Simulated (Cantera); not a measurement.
Cantera with NASA thermochemical tables; ideal gases at 1 bar, condensed phases pure. Values are per mole of reaction as written; species without (g) are pure solids or liquids, kept so even where they would boil at 1 bar.

**Question.** Between 675 and 875 K, where is each reaction favourable under standard conditions?
- H2O(g) + HgO ⇌ Hg(g) + 2 OH(g)

**Answer.** 
- H2O(g) + HgO ⇌ Hg(g) + 2 OH(g): ΔG° is 282 kJ at 675 K and 226 kJ at 875 K; it stays positive (K < 1). ΔH° is 467 kJ and ΔS° 275 J/K at 875 K.
